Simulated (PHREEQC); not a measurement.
H2SO4 is added in steps, without added water, to 1 kg of water holding 0.0031 mol/kgw H3PO4, 0.00084 mol/kgw Na2CO3 and 0.15 mol/kgw KCl, at 25 °C. Oxygen alone is held at its pressure in air (log pO2 = -0.68). No CO2 enters from the air. Only these solids could form: Halite, Mirabilite, Nahcolite, Natron.

Base run: PHREEQC, ion-association model, wateq4f.dat. Each further column changes one thing. The table gives H2PO4- (mol/kgw).

```json
[
 {"H2SO4 added (mol)": "0", "base": "0.00282", "Na2CO3 from 0.00084 to 0.00168 mol/kgw": "0.00301", "KCl left out": "0.00272", "temperature from 25 to 20 °C": "0.00283", "no solid may form": "0.00282"},
 {"H2SO4 added (mol)": "0.0021", "base": "0.00222", "Na2CO3 from 0.00084 to 0.00168 mol/kgw": "0.00244", "KCl left out": "0.00205", "temperature from 25 to 20 °C": "0.00225", "no solid may form": "0.00222"},
 {"H2SO4 added (mol)": "0.0049", "base": "0.00174", "Na2CO3 from 0.00084 to 0.00168 mol/kgw": "0.00188", "KCl left out": "0.00158", "temperature from 25 to 20 °C": "0.00178", "no solid may form": "0.00174"},
 {"H2SO4 added (mol)": "0.007", "base": "0.00151", "Na2CO3 from 0.00084 to 0.00168 mol/kgw": "0.00161", "KCl left out": "0.00137", "temperature from 25 to 20 °C": "0.00155", "no solid may form": "0.00151"},
 {"H2SO4 added (mol)": "0.0091", "base": "0.00134", "Na2CO3 from 0.00084 to 0.00168 mol/kgw": "0.00141", "KCl left out": "0.00121", "temperature from 25 to 20 °C": "0.00137", "no solid may form": "0.00134"},
 {"H2SO4 added (mol)": "0.0119", "base": "0.00116", "Na2CO3 from 0.00084 to 0.00168 mol/kgw": "0.00122", "KCl left out": "0.00106", "temperature from 25 to 20 °C": "0.00120", "no solid may form": "0.00116"},
 {"H2SO4 added (mol)": "0.014", "base": "0.00106", "Na2CO3 from 0.00084 to 0.00168 mol/kgw": "0.00111", "KCl left out": "0.000967", "temperature from 25 to 20 °C": "0.00110", "no solid may form": "0.00106"},
 {"H2SO4 added (mol)": "0.0161", "base": "0.000983", "Na2CO3 from 0.00084 to 0.00168 mol/kgw": "0.00102", "KCl left out": "0.000894", "temperature from 25 to 20 °C": "0.00101", "no solid may form": "0.000983"},
 {"H2SO4 added (mol)": "0.0189", "base": "0.000894", "Na2CO3 from 0.00084 to 0.00168 mol/kgw": "0.000926", "KCl left out": "0.000815", "temperature from 25 to 20 °C": "0.000923", "no solid may form": "0.000894"},
 {"H2SO4 added (mol)": "0.021", "base": "0.000838", "Na2CO3 from 0.00084 to 0.00168 mol/kgw": "0.000866", "KCl left out": "0.000765", "temperature from 25 to 20 °C": "0.000866", "no solid may form": "0.000838"},
 {"H2SO4 added (mol)": "0.0231", "base": "0.000790", "Na2CO3 from 0.00084 to 0.00168 mol/kgw": "0.000815", "KCl left out": "0.000722", "temperature from 25 to 20 °C": "0.000817", "no solid may form": "0.000790"},
 {"H2SO4 added (mol)": "0.0259", "base": "0.000735", "Na2CO3 from 0.00084 to 0.00168 mol/kgw": "0.000756", "KCl left out": "0.000673", "temperature from 25 to 20 °C": "0.000760", "no solid may form": "0.000735"},
 {"H2SO4 added (mol)": "0.028", "base": "0.000699", "Na2CO3 from 0.00084 to 0.00168 mol/kgw": "0.000718", "KCl left out": "0.000641", "temperature from 25 to 20 °C": "0.000724", "no solid may form": "0.000699"}
]
```

H3PO4, which wateq4f.dat lacks, is added to it with the constant of phreeqc.dat. Solids allowed in the column 'KCl left out': Mirabilite, Nahcolite, Natron.
